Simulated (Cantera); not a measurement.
Input (Python, Cantera) and output of one run.

```python
import numpy as np
import cantera as ct

gas_names = """
    H H2O O3 H2O2 NbO2 O2
""".split()
cond_names = """
    NbO(s) NbO(L) Nb(cr) Nb(L) Nb2O5(s) Nb2O5(L)
""".split()


def load(file, names, dense=False):
    # The tables refer to 1 bar. Condensed volumes are neglected.
    table = {s.name: s for s in ct.Species.list_from_file(file)}
    out = []
    for n in names:
        d = dict(table[n].input_data)
        d["thermo"] = dict(d["thermo"], **{"reference-pressure": 1e5})
        if dense:
            d["equation-of-state"] = {"model": "constant-volume", "density": "1e6 g/cm^3"}
        out.append(ct.Species.from_dict(d))
    return out


species = {s.name: s for s in load("nasa_gas.yaml", gas_names) + load("nasa_condensed.yaml", cond_names)}
# Each term lists the table entries of one substance; the one whose range holds T is used.
reactions = {
    '2 H(g) + NbO = H2O(g) + Nb':
        [(-2, ['H']), (-1, ['NbO(s)', 'NbO(L)']), (1, ['H2O']), (1, ['Nb(cr)', 'Nb(L)'])],
    '5 O3(g) + 6 Nb = 3 Nb2O5':
        [(-5, ['O3']), (-6, ['Nb(cr)', 'Nb(L)']), (3, ['Nb2O5(s)', 'Nb2O5(L)'])],
    'H2O2(g) + 2 NbO2(g) = Nb2O5 + H2O(g)':
        [(-1, ['H2O2']), (-2, ['NbO2']), (1, ['Nb2O5(s)', 'Nb2O5(L)']), (1, ['H2O'])],
    'O2(g) + 4 NbO2(g) = 2 Nb2O5':
        [(-1, ['O2']), (-4, ['NbO2']), (2, ['Nb2O5(s)', 'Nb2O5(L)'])],
}


def pick(names, T):
    return next(species[n] for n in names if species[n].thermo.min_temp <= T <= species[n].thermo.max_temp)


results = []
for label, terms in reactions.items():
    print(label)
    print("     T/K   dH/kJ  dS/(J/K)   dG/kJ   log10 K")
    for T in [900, 975, 1050, 1125, 1200, 1275, 1350, 1425, 1500]:
        used = [(nu, pick(names, T)) for nu, names in terms]
        dH = sum(nu * s.thermo.h(T) for nu, s in used) / 1e6
        dS = sum(nu * s.thermo.s(T) for nu, s in used) / 1e3
        dG = dH - T * dS / 1e3
        logK = -dG * 1e6 / (ct.gas_constant * T * np.log(10))
        results.append((label, T, dH, dS, dG, logK, [s.name for _, s in used]))
        print(f"{T:8g} {dH:8.1f} {dS:8.1f} {dG:8.1f} {logK:8.2f}")
```

Result:

```
2 H(g) + NbO = H2O(g) + Nb
     T/K   dH/kJ  dS/(J/K)   dG/kJ   log10 K
     900   -273.6    -78.5   -202.9    11.78
     975   -275.4    -80.4   -197.0    10.55
    1050   -277.2    -82.2   -190.9     9.49
    1125   -278.9    -83.8   -184.6     8.57
    1200   -280.6    -85.3   -178.3     7.76
    1275   -282.3    -86.6   -171.8     7.04
    1350   -283.9    -87.8   -165.3     6.40
    1425   -285.4    -89.0   -158.7     5.82
    1500   -287.0    -90.0   -152.0     5.29
5 O3(g) + 6 Nb = 3 Nb2O5
     T/K   dH/kJ  dS/(J/K)   dG/kJ   log10 K
     900  -6365.2   -926.4  -5531.4   321.03
     975  -6359.3   -920.1  -5462.2   292.63
    1050  -6353.3   -914.1  -5393.4   268.30
    1125  -6347.0   -908.4  -5325.1   247.24
    1200  -6340.6   -902.9  -5257.2   228.83
    1275  -6334.3   -897.7  -5189.6   212.61
    1350  -6328.1   -893.0  -5122.5   198.20
    1425  -6322.1   -888.7  -5055.7   185.32
    1500  -6316.6   -885.0  -4989.2   173.73
H2O2(g) + 2 NbO2(g) = Nb2O5 + H2O(g)
     T/K   dH/kJ  dS/(J/K)   dG/kJ   log10 K
     900  -1581.4   -411.3  -1211.2    70.30
     975  -1578.2   -407.9  -1180.5    63.24
    1050  -1575.0   -404.7  -1150.0    57.21
    1125  -1571.7   -401.7  -1119.8    51.99
    1200  -1568.4   -398.9  -1089.8    47.43
    1275  -1565.0   -396.2  -1059.9    43.42
    1350  -1561.7   -393.6  -1030.3    39.87
    1425  -1558.3   -391.1  -1000.9    36.69
    1500  -1554.8   -388.8   -971.7    33.84
O2(g) + 4 NbO2(g) = 2 Nb2O5
     T/K   dH/kJ  dS/(J/K)   dG/kJ   log10 K
     900  -2951.5   -937.8  -2107.5   122.31
     975  -2944.6   -930.4  -2037.4   109.15
    1050  -2937.6   -923.5  -1967.9    97.90
    1125  -2930.5   -916.9  -1898.9    88.17
    1200  -2923.2   -910.7  -1830.4    79.67
    1275  -2916.0   -904.8  -1762.3    72.20
    1350  -2908.6   -899.3  -1694.6    65.57
    1425  -2901.2   -893.9  -1627.4    59.65
    1500  -2893.8   -888.9  -1560.5    54.34
```

Standard-state values (1 bar) from the NASA 1993 polynomials, evaluated with Cantera. NbO: taken at fixed stoichiometry. Condensed species are held in their standard states even where they would react or evaporate.
